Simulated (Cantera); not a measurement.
An isothermal, constant-pressure homogeneous reactor starts with C2H6 : O2 : N2 = 0.0034 : 0.0096 : 1 (molar parts), equivalence ratio 1.2, at 1150 K and 5.03 atm.

Computed with Cantera and GRI-Mech 3.0 (53 species, 325 reactions).

Q: Predict: x(O2) at 10.0 s; x(CO2) at 10.0 s; x(CH3) at 10.0 s.

A: 
```
Quantity                                            Value
----------------  ---------------------------------------
x(O2) at 10.0 s    4.38e-7 (gas-phase equilibrium <1e-12)
x(CO2) at 10.0 s  0.00333 (gas-phase equilibrium 0.00474)
x(CH3) at 10.0 s   1.18e-9 (gas-phase equilibrium <1e-12)
```
